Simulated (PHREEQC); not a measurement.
A solution holds 0.0014 mol HF, 0.032 mol (NH4)2SiF6 and 0.0022 mol H3PO4 per kg of water, at 25 °C. Closed to the air; pH follows from the charge balance.

The numbers come from PHREEQC with the ion-association model, phreeqc.dat.

Task: Give the saturation index SI = log(IAP/K) of Chalcedony (SiO2), Quartz (SiO2), SiO2(a) (SiO2), before anything precipitates. Which could form?

Result: Chalcedony +0.24; Quartz +0.67; SiO2(a) -0.60. Supersaturated: Chalcedony, Quartz. (pH 2.73.)

SiF6-2 is the database's only silicon fluoride.

A positive SI says that a solid can form, not how fast.
